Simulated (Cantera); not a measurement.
Cantera run:

```python
import numpy as np
import cantera as ct

gas_names = """
    C CCL CCLF3 CCL2 CCL2F2 CCL3 CCL3F CCL4 CF CF2 CF3 CF4 CH CHCL CHCLF2 CHCL2F CHCL3 CHF3 CH2 CH2CLF
    CH2CL2 CH2F2 CH3 CH3CL CH3F CH4 C2 C2CL2 C2CL4 C2CL6 C2F2 C2F4 C2H C2HCL C2HF C2H2,acetylene
    C2H2,vinylidene C2H3,vinyl C2H4 C2H5 C2H6 C3 C3H3,propargyl C3H4,allene C3H4,propyne C3H4,cyclo-
    C3H5,allyl C3H6,propylene C3H6,cyclo- C3H7,n-propyl C3H7,i-propyl C3H8 C4 C4H2 C4H4,1,3-cyclo-
    C4H6,butadiene C4H6,2-butyne C4H6,cyclo- C4H8,1-butene C4H8,cis2-buten C4H8,tr2-butene
    C4H8,isobutene C4H8,cyclo- C4H9,n-butyl C4H9,i-butyl C4H9,s-butyl C4H9,t-butyl C4H10,isobutane
    C4H10,n-butane C5 C5H6,1,3cyclo- C5H8,cyclo- C5H10,1-pentene C5H10,cyclo- C5H11,pentyl
    C5H11,t-pentyl C5H12,n-pentane C5H12,i-pentane CH3C(CH3)2CH3 C6H2 C6H5,phenyl C6H6 C6H10,cyclo-
    C6H12,1-hexene C6H12,cyclo- C6H13,n-hexyl C7H7,benzyl C7H8 C7H14,1-heptene C7H15,n-heptyl
    C7H16,n-heptane C8H8,styrene C8H10,ethylbenz C8H16,1-octene C8H17,n-octyl C8H18,isooctane
    C8H18,n-octane C9H19,n-nonyl C10H8,naphthale C10H21,n-decyl C12H9,o-bipheny C12H10,bipheny CL CLF
    CLF3 CL2 F F2 H HCL HF H2 H2F2 H3F3 H4F4 H5F5 H6F6 H7F7
""".split()
cond_names = """
    C(gr) C6H6(L) C7H8(L) C8H18(L),n-octa
""".split()


def load(file, names, dense=False):
    # The tables refer to 1 bar. Condensed volumes are neglected.
    table = {s.name: s for s in ct.Species.list_from_file(file)}
    out = []
    for n in names:
        d = dict(table[n].input_data)
        d["thermo"] = dict(d["thermo"], **{"reference-pressure": 1e5})
        if dense:
            d["equation-of-state"] = {"model": "constant-volume", "density": "1e6 g/cm^3"}
        out.append(ct.Species.from_dict(d))
    return out


gas = ct.Solution(thermo="ideal-gas", species=load("nasa_gas.yaml", gas_names))
cond = {s.name: ct.Solution(thermo="fixed-stoichiometry", species=[s], name=s.name)
        for s in load("nasa_condensed.yaml", cond_names, dense=True)}
atoms = {
    'CF4': {'C': 1, 'F': 4},
    'HCl': {'H': 1, 'CL': 1},
    'H2': {'H': 2},
}
top_T = {'C(gr)': 4500}  # K; cautious upper limits of use, not melting points


def equilibrate(T, P, feed):
    n = {}
    for name, mol in feed.items():
        for a, k in atoms[name].items():
            n[a] = n.get(a, 0.0) + k * mol
    gas.TPX = T, P, n
    mass = sum(n.values()) * gas.mean_molecular_weight
    gas.equilibrate("TP")
    valid = [c for c in cond.values() if c.min_temp <= T <= top_T.get(c.name, c.max_temp)]
    mix = ct.Mixture([(gas, mass / gas.mean_molecular_weight)] + [(c, 0.0) for c in valid])
    mix.T, mix.P = T, P
    mix.equilibrate("TP", solver="vcs", rtol=1e-11, max_steps=5000)
    return mix


results = []
feed = {'CF4': 1, 'HCl': 2, 'H2': 0.069}  # mol
T = 923.15  # K
P = 3200  # Pa
mix = equilibrate(T, P, feed)
results.append((T, P, feed, dict(zip(mix.species_names, mix.species_moles))))
print(gas.report(threshold=1e-05))
for i in range(1, mix.n_phases):
    print(f"{mix.phase(i).name:16s} {mix.phase_moles(i):12.5e} mol")
```

Output:

```
       temperature   923.15 K
          pressure   3200 Pa
           density   0.02059 kg/m^3
  mean mol. weight   49.388 kg/kmol
   phase of matter   gas

                          1 kg             1 kmol
                     ---------------   ---------------
          enthalpy       -6.3222e+06       -3.1224e+08  J
   internal energy       -6.4777e+06       -3.1992e+08  J
           entropy            5975.4        2.9511e+05  J/K
    Gibbs function       -1.1838e+07       -5.8467e+08  J
 heat capacity c_p            987.09             48750  J/K
 heat capacity c_v            818.73             40435  J/K

                      mass frac. Y      mole frac. X     chem. pot. / RT
                     ---------------   ---------------   ---------------
             CCLF3          0.016597          0.007847           -139.24
            CCL2F2        0.00084495        0.00034514           -116.51
             CCL3F        4.4211e-05        1.5896e-05           -93.771
               CF4           0.45284           0.25413           -161.98
                CL        0.00012249        0.00017065           -17.406
               CL2            0.1066          0.074254           -34.812
               HCL            0.3419           0.46315           -40.318
                HF          0.081052           0.20009           -63.053
     [ +110 minor]        9.4689e-06        3.1523e-06

C(gr)             1.54321e-01 mol
```

Method: chemical equilibrium by Gibbs-energy minimisation in Cantera with the NASA 1993 tables (ideal gas, pure condensed phases). Gases not in the tables: C2F6 and larger saturated fluorocarbons.
